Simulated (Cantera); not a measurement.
Source: NASA polynomial tables (part measured, part estimated), evaluated in Cantera. Values are per mole of reaction as written; species without (g) are pure solids or liquids, kept so even where they would boil at 1 bar.

### Question
Between 300 and 2075 K, where is each reaction favourable under standard conditions?
- 8 Li(g) + 2 NO2(g) → N2(g) + 4 Li2O

### Answer
- 8 Li(g) + 2 NO2(g) → N2(g) + 4 Li2O: ΔG° is -3363 kJ at 300 K and -1333 kJ at 2075 K; it stays negative (K > 1). ΔH° is -3305 kJ and ΔS° -950 J/K at 2075 K.
